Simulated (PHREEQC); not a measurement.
Part of a PHREEQC output (ion-association model, phreeqc.dat) (species under 1e-09 mol/kgw left out):

```
Initial solution 1.

-----------------------------Solution composition------------------------------

	Elements           Molality       Moles

	F                 1.180e-01   1.180e-01
	N(-3)             1.600e-02   1.600e-02
	Si                1.300e-04   1.300e-04

----------------------------Description of solution----------------------------

                                       pH  =   2.490      Charge balance
                                       pe  =   4.000
    Specific Conductance (µS/cm,  50°C)  = 4756
                        Density (g/cm³)  =   0.98903
                               Volume (L)  =   1.01375
                        Activity of water  =   0.998
                 Ionic strength (mol/kgw)  =   1.978e-02
                       Mass of water (kg)  =   1.000e+00
                 Total alkalinity (eq/kg)  =  -1.020e-01
                       Temperature (°C)  =  50.00
                  Electrical balance (eq)  =  -4.513e-15
 Percent error, 100*(Cat-|An|)/(Cat+|An|)  =  -0.00
                               Iterations  =  16
                                  Total H  = 1.111779e+02
                                  Total O  = 5.550622e+01

----------------------------Distribution of species----------------------------

                                               Log       Log       Log    mole V
   Species          Molality    Activity  Molality  Activity     Gamma  cm³/mol

   H+              3.651e-03   3.232e-03    -2.438    -2.490    -0.053      0.00
   H2O             5.551e+01   9.978e-01     1.744    -0.001     0.000     18.23
F             1.180e-01
   HF              9.229e-02   9.271e-02    -1.035    -1.033     0.002     13.33
   F-              1.385e-02   1.193e-02    -1.859    -1.923    -0.065     -1.38
   HF2-            5.544e-03   4.798e-03    -2.256    -2.319    -0.063     22.75
   SiF6-2          1.300e-04   7.417e-05    -3.886    -4.130    -0.244     43.62
N(-3)         1.600e-02
   NH4+            1.600e-02   1.370e-02    -1.796    -1.863    -0.067     18.40
   NH3             1.220e-08   1.225e-08    -7.914    -7.912     0.002     24.87
Si            1.300e-04
   SiF6-2          1.300e-04   7.417e-05    -3.886    -4.130    -0.244     43.62

------------------------------Saturation indices-------------------------------

  Phase               SI** log IAP   log K(323 K,   1 atm)

  Chalcedony       -8.60    -11.89   -3.28  SiO2
  H2(g)           -13.09    -16.23   -3.14  H2
  H2O(g)           -0.92     -0.00    0.92  H2O
  NH3(g)           -9.23     -7.91    1.32  NH3
  O2(g)           -49.45    -52.48   -3.03  O2
  Quartz           -8.25    -11.89   -3.64  SiO2
  SiO2(a)          -9.37    -11.89   -2.52  SiO2

**For a gas, SI = log10(fugacity). Fugacity = pressure * phi / 1 atm.
  For ideal gases, phi = 1.
```

Task: What share of the F does its main species hold, and what mean charge does dissolved F carry?

Result: HF holds 78 % of the F; over all its species the charge per F is -0.17.

This is a speciation only: nothing precipitates in the calculation. Away from 25 °C the constants follow the database's enthalpies or fits; those with neither stay at their 25 °C values. SiF6-2 is the database's only silicon fluoride. Rows of some solids may be left out of the saturation table. The pe isn't typed and stays at its default of 4, so the indices of metals, sulfur and redox gases mean little. The printed conductance leaves out ions that have no diffusion coefficient in the database. Solids whose constants lack an enthalpy keep their 25 °C log K in the table.
